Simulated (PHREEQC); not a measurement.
Part of a PHREEQC output (ion-association model, phreeqc.dat) (species under 1e-09 mol/kgw left out):

```
Initial solution 1.

-----------------------------Solution composition------------------------------

	Elements           Molality       Moles

	Cl                3.550e-01   3.550e-01
	Cu(2)             1.200e-01   1.200e-01
	Mn(2)             3.800e-02   3.800e-02
	Na                2.000e-02   2.000e-02
	S(6)              3.800e-02   3.800e-02

----------------------------Description of solution----------------------------

                                       pH  =   1.253      Charge balance
                                       pe  =   4.000
    Specific Conductance (µS/cm,  50°C)  = 68260
                        Density (g/cm³)  =   1.00955
                               Volume (L)  =   1.01680
                        Activity of water  =   0.990
                 Ionic strength (mol/kgw)  =   4.393e-01
                       Mass of water (kg)  =   1.000e+00
                 Total alkalinity (eq/kg)  =  -9.500e-02
                       Temperature (°C)  =  50.00
                  Electrical balance (eq)  =   1.247e-14
 Percent error, 100*(Cat-|An|)/(Cat+|An|)  =   0.00
                               Iterations  =  12
                                  Total H  = 1.111074e+02
                                  Total O  = 5.565822e+01

----------------------------Distribution of species----------------------------

                                               Log       Log       Log    mole V
   Species          Molality    Activity  Molality  Activity     Gamma  cm³/mol

   H+              7.339e-02   5.584e-02    -1.134    -1.253    -0.119      0.00
   H2O             5.551e+01   9.902e-01     1.744    -0.004     0.000     18.23
Cl            3.550e-01
   Cl-             2.979e-01   1.926e-01    -0.526    -0.715    -0.189     18.94
   CuCl+           4.192e-02   2.717e-02    -1.378    -1.566    -0.188     -2.93
   MnCl+           7.725e-03   5.240e-03    -2.112    -2.281    -0.169      0.92
   CuCl2           3.260e-03   3.608e-03    -2.487    -2.443     0.044     52.33
   MnCl2           3.983e-04   4.407e-04    -3.400    -3.356     0.044     63.32
   MnCl3-          3.447e-05   2.338e-05    -4.463    -4.631    -0.169     44.40
   CuCl3-          5.724e-06   3.711e-06    -5.242    -5.431    -0.188     (0)
   CuCl4-2         2.886e-08   6.112e-09    -7.540    -8.214    -0.674     (0)
Cu(2)         1.200e-01
   Cu+2            6.902e-02   1.694e-02    -1.161    -1.771    -0.610    -25.72
   CuCl+           4.192e-02   2.717e-02    -1.378    -1.566    -0.188     -2.93
   CuSO4           5.795e-03   6.412e-03    -2.237    -2.193     0.044     15.38
   CuCl2           3.260e-03   3.608e-03    -2.487    -2.443     0.044     52.33
   CuCl3-          5.724e-06   3.711e-06    -5.242    -5.431    -0.188     (0)
   CuCl4-2         2.886e-08   6.112e-09    -7.540    -8.214    -0.674     (0)
   CuOH+           4.634e-09   3.004e-09    -8.334    -8.522    -0.188     (0)
Mn(2)         3.800e-02
   Mn+2            2.721e-02   6.677e-03    -1.565    -2.175    -0.610    -16.73
   MnCl+           7.725e-03   5.240e-03    -2.112    -2.281    -0.169      0.92
   MnSO4           2.635e-03   2.915e-03    -2.579    -2.535     0.044     14.41
   MnCl2           3.983e-04   4.407e-04    -3.400    -3.356     0.044     63.32
   MnCl3-          3.447e-05   2.338e-05    -4.463    -4.631    -0.169     44.40
Na            2.000e-02
   Na+             1.981e-02   1.401e-02    -1.703    -1.854    -0.150      0.18
   NaSO4-          1.865e-04   1.285e-04    -3.729    -3.891    -0.162     18.75
S(6)          3.800e-02
   HSO4-           2.161e-02   1.556e-02    -1.665    -1.808    -0.143     41.95
   SO4-2           7.774e-03   1.581e-03    -2.109    -2.801    -0.692     19.08
   CuSO4           5.795e-03   6.412e-03    -2.237    -2.193     0.044     15.38
   MnSO4           2.635e-03   2.915e-03    -2.579    -2.535     0.044     14.41
   NaSO4-          1.865e-04   1.285e-04    -3.729    -3.891    -0.162     18.75

------------------------------Saturation indices-------------------------------

  Phase               SI** log IAP   log K(323 K,   1 atm)

  H2(g)           -10.62    -13.76   -3.14  H2
  H2O(g)           -0.92     -0.00    0.92  H2O
  Halite           -4.16     -2.57    1.59  NaCl
  Hausmannite     -43.84     11.48   55.32  Mn3O4
  Manganite       -19.76      5.58   25.34  MnOOH
  O2(g)           -54.40    -57.43   -3.03  O2
  Pyrochroite     -14.88      0.32   15.20  Mn(OH)2
  Pyrolusite      -26.86     10.82   37.69  MnO2:H2O

**For a gas, SI = log10(fugacity). Fugacity = pressure * phi / 1 atm.
  For ideal gases, phi = 1.
```

Task: What share of the Mn does its main species hold, and what mean charge does dissolved Mn carry?

Result: Mn+2 holds 72 % of the Mn; over all its species the charge per Mn is 1.63.

This is a speciation only: nothing precipitates in the calculation. Species that the database lacks are ignored. Constants without temperature data keep their 25 °C values here. Rows of some solids may be left out of the saturation table. The pe isn't typed and stays at its default of 4, so the indices of metals, sulfur and redox gases mean little. The printed conductance leaves out ions that have no diffusion coefficient in the database. Solids whose constants lack an enthalpy keep their 25 °C log K in the table.
